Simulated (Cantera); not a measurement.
Cantera with NASA thermochemical tables; ideal gases at 1 bar, condensed phases pure. Values are per mole of reaction as written; species without (g) are pure solids or liquids, kept so even where they would boil at 1 bar.

Question: Between 300 and 1423 K, where is each reaction favourable under standard conditions?
- CsOH → Cs(g) + OH(g)

Answer: 
- CsOH → Cs(g) + OH(g): ΔG° is 454 kJ at 300 K and 213 kJ at 1423 K; it stays positive (K < 1). ΔH° is 488 kJ and ΔS° 193 J/K at 1423 K.
